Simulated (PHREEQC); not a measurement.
Make-up at 25 °C: 3.3 mmol/kgw CuSO4. Closed to the air; pH follows from the charge balance.

The numbers come from PHREEQC with the ion-association model, wateq4f.dat.

Task: Give the saturation index SI = log(IAP/K) of Antlerite (Cu3(OH)4SO4), Tenorite (CuO), before anything precipitates. Which could form?

Result: Antlerite +1.10; Tenorite -0.17. Supersaturated: Antlerite. (pH 5.10.)
